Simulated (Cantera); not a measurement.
Input: 1 mol SiC, 0.34 mol CO₂, 2.7 mol H₂, 0.28 mol N₂, held at 1000 Pa.

Equilibrium computed with Cantera from the NASA thermochemical tables; the gas is ideal and each condensed phase is pure. Candidate condensed phases: C, C₆H₆, C₇H₈, C₈H₁₈, H₂O, Si, SiC, SiO₂, Si₂N₂O, Si₃N₄; 151 gas species. N₂ is the only nitrogen source here; it is nearly inert below about 1500 K, so the nitride shown seldom forms there in practice. Mutual solubility and eutectic melting of coexisting phases are not modelled. The tables hold silica as quartz up to 1696 K and as liquid above; real silica turns to tridymite and cristobalite and melts near 1996 K. Equilibrium is a limit: real reactors are often held back by kinetics, nucleation or transport.

x: gas mole fraction; n: condensed amount in mol.

```tsv
T (K)	x H₂	x CO	x N₂	x SiO	x H	x HCN	n C(graphite)	n SiC(s)	n SiO₂(β-quartz)	n Si₂N₂O(s)
1323	0.909	0.0904	0.000231	7.63e-5	1.51e-5	3.71e-6	0.696	0.375	0.0660	0.279
1348	0.870	0.129	0.000504	0.000125	2.16e-5	6.71e-6	0.496	0.443	0	0.278
1373	0.868	0.130	0.00150	0.000142	3.10e-5	1.43e-5	0.487	0.449	0	0.275
1398	0.863	0.132	0.00425	0.000164	4.40e-5	2.96e-5	0.461	0.466	0	0.267
1423	0.851	0.137	(withheld)	(withheld)	(withheld)	(withheld)	(withheld)	(withheld)	0	(withheld)
1448	0.822	0.149	0.0278	0.000234	8.36e-5	0.000109	0.227	0.622	0	0.189
1473	0.786	0.165	0.0486	0.000349	0.000112	0.000155	0	0.773	0	0.113
1498	0.786	0.165	0.0489	(withheld)	(withheld)	(withheld)	0	0.774	0	0.112
1523	0.785	0.164	0.0493	0.00142	0.000205	0.000122	0	0.775	0	0.110
1548	0.783	0.163	0.0501	0.00273	0.000273	0.000110	0	0.776	0	0.107
1573	0.781	0.162	0.0515	0.00511	0.000359	9.99e-5	0	0.779	0	0.102
1598	0.776	0.160	0.0540	0.00923	0.000469	9.24e-5	0	0.784	0	0.0920
1623	0.769	0.156	0.0581	0.0160	0.000606	8.73e-5	0	0.792	0	0.0760
1648	0.758	0.150	0.0645	0.0266	0.000775	8.42e-5	0	0.805	0	0.0504
```

**Question.** Complete the blanks.

**Answer.** 
- 1498, x SiO: 0.000713
- 1498, x H: 0.000152
- 1498, x HCN: 0.000137
- 1423, x N₂: 0.0113
- 1423, x SiO: 0.000191
- 1423, x H: 6.13e-5
- 1423, x HCN: 5.85e-5
- 1423, n C(graphite): 0.393
- 1423, n SiC(s): 0.511
- 1423, n Si₂N₂O(s): 0.244
